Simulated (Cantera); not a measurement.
Standard-state values (1 bar) from the NASA 1993 polynomials, evaluated with Cantera. Values are per mole of reaction as written; species without (g) are pure solids or liquids, kept so even where they would boil at 1 bar. NbO: taken at fixed stoichiometry.

2 NbO2(g) + 2 H(g) = 2 NbO + H2O2(g)

```json
[
 {"T (K)": "873", "ΔH° (kJ)": "…", "ΔS° (J/K)": "…", "ΔG° (kJ)": "…", "log10 K": "…", "condensed phases": "NbO(s)"},
 {"T (K)": "1023", "ΔH° (kJ)": "-1009.0", "ΔS° (J/K)": "-446.3", "ΔG° (kJ)": "-552.4", "log10 K": "28.21", "condensed phases": "NbO(s)"},
 {"T (K)": "1173", "ΔH° (kJ)": "-1006.7", "ΔS° (J/K)": "-444.2", "ΔG° (kJ)": "-485.6", "log10 K": "21.63", "condensed phases": "NbO(s)"},
 {"T (K)": "1323", "ΔH° (kJ)": "-1003.8", "ΔS° (J/K)": "-441.9", "ΔG° (kJ)": "-419.2", "log10 K": "16.55", "condensed phases": "NbO(s)"},
 {"T (K)": "1473", "ΔH° (kJ)": "…", "ΔS° (J/K)": "…", "ΔG° (kJ)": "…", "log10 K": "…", "condensed phases": "NbO(s)"},
 {"T (K)": "1623", "ΔH° (kJ)": "…", "ΔS° (J/K)": "…", "ΔG° (kJ)": "…", "log10 K": "…", "condensed phases": "NbO(s)"},
 {"T (K)": "1773", "ΔH° (kJ)": "-991.5", "ΔS° (J/K)": "-434.0", "ΔG° (kJ)": "-222.1", "log10 K": "6.54", "condensed phases": "NbO(s)"},
 {"T (K)": "1923", "ΔH° (kJ)": "-986.3", "ΔS° (J/K)": "-431.2", "ΔG° (kJ)": "-157.2", "log10 K": "4.27", "condensed phases": "NbO(s)"},
 {"T (K)": "2073", "ΔH° (kJ)": "-980.6", "ΔS° (J/K)": "-428.3", "ΔG° (kJ)": "-92.7", "log10 K": "2.34", "condensed phases": "NbO(s)"},
 {"T (K)": "2223", "ΔH° (kJ)": "-803.6", "ΔS° (J/K)": "-348.1", "ΔG° (kJ)": "-29.7", "log10 K": "0.70", "condensed phases": "NbO(l)"}
]
```

Q: Fill in the missing entries.

A: 
- 873, ΔH° (kJ): -1010.6
- 873, ΔS° (J/K): -448.0
- 873, ΔG° (kJ): -619.5
- 873, log10 K: 37.07
- 1473, ΔH° (kJ): -1000.3
- 1473, ΔS° (J/K): -439.4
- 1473, ΔG° (kJ): -353.1
- 1473, log10 K: 12.52
- 1623, ΔH° (kJ): -996.2
- 1623, ΔS° (J/K): -436.7
- 1623, ΔG° (kJ): -287.4
- 1623, log10 K: 9.25
